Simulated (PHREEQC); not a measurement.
PHREEQC input (Pitzer model, pitzer.dat):

```
SOLUTION 1
  temp 25
  units mol/kgw
  pH 7 charge
  Cl 8.11
  Ca 4
  Na 0.11
END
```

Output (species under 1e-10 mol/kgw left out):

```
Initial solution 1.

-----------------------------Solution composition------------------------------

	Elements           Molality       Moles

	Ca                4.000e+00   4.000e+00
	Cl                8.110e+00   8.110e+00
	Na                1.100e-01   1.100e-01

----------------------------Description of solution----------------------------

                                       pH  =   4.982      Charge balance
                                       pe  =   4.000
    Specific Conductance (µS/cm,  25°C)  = 137483
                        Density (g/cm³)  =   1.29037
                               Volume (L)  =   1.12400
                        Activity of water  =   0.619
                 Ionic strength (mol/kgw)  =   1.211e+01
                       Mass of water (kg)  =   1.000e+00
                 Total alkalinity (eq/kg)  =   4.426e-16
                       Temperature (°C)  =  25.00
                  Electrical balance (eq)  =   2.128e-14
 Percent error, 100*(Cat-|An|)/(Cat+|An|)  =   0.00
                               Iterations  =  11
                         Gamma iterations  =   7
                      Osmotic coefficient  =   2.17723
                         Density of water  =   0.99704
                                  Total H  = 1.110124e+02
                                  Total O  = 5.550622e+01

----------------------------Distribution of species----------------------------

                                                    MacInnes  MacInnes
                                MacInnes       Log       Log       Log    mole V
   Species          Molality    Activity  Molality  Activity     Gamma  cm³/mol

   OH-             3.713e-07   6.016e-10    -6.430    -9.221    -2.790     12.35
   H+              3.713e-07   1.042e-05    -6.430    -4.982     1.448      0.00
   H2O             5.551e+01   6.192e-01     1.744    -0.208     0.000     18.07
Ca            4.000e+00
   Ca+2            4.000e+00   1.703e+02     0.602     2.231     1.629    -11.98
Cl            8.110e+00
   Cl-             8.110e+00   6.414e+00     0.909     0.807    -0.102     20.80
Na            1.100e-01
   Na+             1.100e-01   6.106e-01    -0.959    -0.214     0.744      2.38

------------------------------Saturation indices-------------------------------

  Phase               SI** log IAP   log K(298 K,   1 atm)

  H2O(g)           -1.71     -0.21    1.50  H2O
  Halite           -0.99      0.59    1.58  NaCl
  Portlandite     -11.02    -16.21   -5.19  Ca(OH)2

**For a gas, SI = log10(fugacity). Fugacity = pressure * phi / 1 atm.
  For ideal gases, phi = 1.
```

This is a speciation only: nothing precipitates in the calculation. Rows of some solids may be left out of the saturation table. The pe isn't typed and stays at its default of 4, so the indices of metals, sulfur and redox gases mean little.
